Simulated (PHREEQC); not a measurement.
Make-up at 25 °C: 4.9 mmol/kgw H2SO4, 12 mmol/kgw SrCl2 and 0.093 mmol/kgw KBr. Closed to the air; pH follows from the charge balance.

Equilibrium calculation in PHREEQC: Pitzer model, pitzer.dat.

```
quantity                  before     after
-----------------------  -------  --------
pH                          2.14      2.41
HSO4- (mol/kgw)          0.00107  0.000387
SI of Celestite (SrSO4)    +1.47     +1.10
SI of Sylvite (KCl)        -6.72     -7.28
```

Question: Which change was made?
(A) diluted 2-fold with water
(B) temperature from 25 to 45 °C
(C) temperature from 25 to 70 °C
(D) temperature from 25 to 30 °C

Answer: A, diluted 2-fold with water

Precipitation was switched off in this run. Some of these states are supersaturated (in Celestite, for instance).
